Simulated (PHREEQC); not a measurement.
PHREEQC input (ion-association model, wateq4f.dat):

```
SOLUTION 1
  temp 25
  units mol/kgw
  pH 7 charge
  S(6) 0.21
  K 0.21
  C(4) 0.013
  Na 0.013
END
```

Output (species under 1e-12 mol/kgw left out):

```
Initial solution 1.

-----------------------------Solution composition------------------------------

	Elements           Molality       Moles

	C(4)              1.300e-02   1.300e-02
	K                 2.100e-01   2.100e-01
	Na                1.300e-02   1.300e-02
	S(6)              2.100e-01   2.100e-01

----------------------------Description of solution----------------------------

                                       pH  =   1.247      Charge balance
                                       pe  =   4.000
                        Activity of water  =   0.992
                 Ionic strength (mol/kgw)  =   3.405e-01
                       Mass of water (kg)  =   1.000e+00
                 Total alkalinity (eq/kg)  =  -1.970e-01
                       Total CO2 (mol/kg)  =   1.300e-02
                       Temperature (°C)  =  25.00
                  Electrical balance (eq)  =  -1.110e-16
 Percent error, 100*(Cat-|An|)/(Cat+|An|)  =  -0.00
                               Iterations  =  10
                                  Total H  = 1.112094e+02
                                  Total O  = 5.637222e+01

----------------------------Distribution of species----------------------------

                                               Log       Log       Log    mole V
   Species          Molality    Activity  Molality  Activity     Gamma  cm³/mol

   H+              7.284e-02   5.665e-02    -1.138    -1.247    -0.109      0.00
   H2O             5.551e+01   9.915e-01     1.744    -0.004     0.000     18.07
C(4)          1.300e-02
   CO2             1.300e-02   1.406e-02    -1.886    -1.852     0.034     (0)
   HCO3-           1.533e-07   1.095e-07    -6.815    -6.961    -0.146     (0)
   NaHCO3          4.935e-10   5.337e-10    -9.307    -9.273     0.034     (0)
K             2.100e-01
   K+              1.904e-01   1.278e-01    -0.720    -0.893    -0.173     (0)
   KSO4-           1.962e-02   1.401e-02    -1.707    -1.853    -0.146     (0)
Na            1.300e-02
   Na+             1.205e-02   8.671e-03    -1.919    -2.062    -0.143     (0)
   NaSO4-          9.496e-04   6.781e-04    -3.022    -3.169    -0.146     (0)
   NaHCO3          4.935e-10   5.337e-10    -9.307    -9.273     0.034     (0)
S(6)          2.100e-01
   HSO4-           1.242e-01   8.594e-02    -0.906    -1.066    -0.160     (0)
   SO4-2           6.527e-02   1.560e-02    -1.185    -1.807    -0.622     (0)
   KSO4-           1.962e-02   1.401e-02    -1.707    -1.853    -0.146     (0)
   NaSO4-          9.496e-04   6.781e-04    -3.022    -3.169    -0.146     (0)

------------------------------Saturation indices-------------------------------

  Phase               SI** log IAP   log K(298 K,   1 atm)

  CO2(g)           -0.38     -1.85   -1.47  CO2
  H2(g)           -10.49    -13.64   -3.15  H2
  H2O(g)           -1.51     -0.00    1.51  H2O
  Mirabilite       -4.85     -5.97   -1.11  Na2SO4:10H2O
  Nahcolite        -8.47     -9.02   -0.55  NaHCO3
  Natron          -18.89    -20.20   -1.31  Na2CO3:10H2O
  O2(g)           -62.21    -65.10   -2.89  O2
  Thenardite       -5.75     -5.93   -0.18  Na2SO4
  Thermonatrite   -20.30    -20.17    0.12  Na2CO3:H2O
  Trona           -28.40    -29.20   -0.80  NaHCO3:Na2CO3:2H2O

**For a gas, SI = log10(fugacity). Fugacity = pressure * phi / 1 atm.
  For ideal gases, phi = 1.
```

This is a speciation only: nothing precipitates in the calculation. Rows of some solids may be left out of the saturation table. The pe isn't typed and stays at its default of 4, so the indices of metals, sulfur and redox gases mean little.
